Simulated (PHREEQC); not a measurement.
PHREEQC input (ion-association model, phreeqc.dat):

```
SOLUTION 1
  temp 76
  units mol/kgw
  pH 7 charge
  Cl 0.0044
  Cu(2) 0.0022
  S(6) 0.0005
  B 0.09
END
```

Output (species under 1e-10 mol/kgw left out):

```
Initial solution 1.

-----------------------------Solution composition------------------------------

	Elements           Molality       Moles

	B                 9.000e-02   9.000e-02
	Cl                4.400e-03   4.400e-03
	Cu(2)             2.200e-03   2.200e-03
	S(6)              5.000e-04   5.000e-04

----------------------------Description of solution----------------------------

                                       pH  =   3.073      Charge balance
                                       pe  =   4.000
    Specific Conductance (µS/cm,  76°C)  = 2023
                        Density (g/cm³)  =   0.97640
                               Volume (L)  =   1.03022
                        Activity of water  =   0.998
                 Ionic strength (mol/kgw)  =   7.342e-03
                       Mass of water (kg)  =   1.000e+00
                 Total alkalinity (eq/kg)  =  -1.000e-03
                       Temperature (°C)  =  76.00
                  Electrical balance (eq)  =   1.615e-17
 Percent error, 100*(Cat-|An|)/(Cat+|An|)  =   0.00
                               Iterations  =  10
                                  Total H  = 1.112834e+02
                                  Total O  = 5.577822e+01

----------------------------Distribution of species----------------------------

                                               Log       Log       Log    mole V
   Species          Molality    Activity  Molality  Activity     Gamma  cm³/mol

   H+              9.241e-04   8.458e-04    -3.034    -3.073    -0.038      0.00
   OH-             2.809e-10   2.538e-10    -9.551    -9.596    -0.044     -4.39
   H2O             5.551e+01   9.983e-01     1.744    -0.001     0.000     18.49
B             9.000e-02
   H3BO3           9.000e-02   9.015e-02    -1.046    -1.045     0.001     41.62
   H2BO3-          1.501e-07   1.358e-07    -6.824    -6.867    -0.043     (0)
Cl            4.400e-03
   Cl-             4.268e-03   3.859e-03    -2.370    -2.414    -0.044     17.61
   CuCl+           1.312e-04   1.187e-04    -3.882    -3.925    -0.043     -6.90
   CuCl2           3.934e-07   3.941e-07    -6.405    -6.404     0.001     65.16
Cu(2)         2.200e-03
   Cu+2            1.983e-03   1.355e-03    -2.703    -2.868    -0.165    -27.88
   CuCl+           1.312e-04   1.187e-04    -3.882    -3.925    -0.043     -6.90
   CuSO4           8.544e-05   8.559e-05    -4.068    -4.068     0.001     16.76
   CuCl2           3.934e-07   3.941e-07    -6.405    -6.404     0.001     65.16
   CuOH+           1.768e-08   1.600e-08    -7.752    -7.796    -0.043     (0)
   Cu2(OH)2+2      1.261e-08   8.453e-09    -7.899    -8.073    -0.174     (0)
S(6)          5.000e-04
   SO4-2           3.385e-04   2.290e-04    -3.470    -3.640    -0.170     15.59
   CuSO4           8.544e-05   8.559e-05    -4.068    -4.068     0.001     16.76
   HSO4-           7.610e-05   6.886e-05    -4.119    -4.162    -0.043     41.40

------------------------------Saturation indices-------------------------------

  Phase               SI** log IAP   log K(349 K,   1 atm)

  H2(g)           -14.35    -17.48   -3.13  H2
  H2O(g)           -0.41     -0.00    0.40  H2O
  O2(g)           -40.26    -43.36   -3.10  O2

**For a gas, SI = log10(fugacity). Fugacity = pressure * phi / 1 atm.
  For ideal gases, phi = 1.
```

Precipitation was switched off in this run. Away from 25 °C the constants follow the database's enthalpies or fits; those with neither stay at their 25 °C values. Rows of some solids may be left out of the saturation table. The pe isn't typed and stays at its default of 4, so the indices of metals, sulfur and redox gases mean little. Solids whose constants lack an enthalpy keep their 25 °C log K in the table.
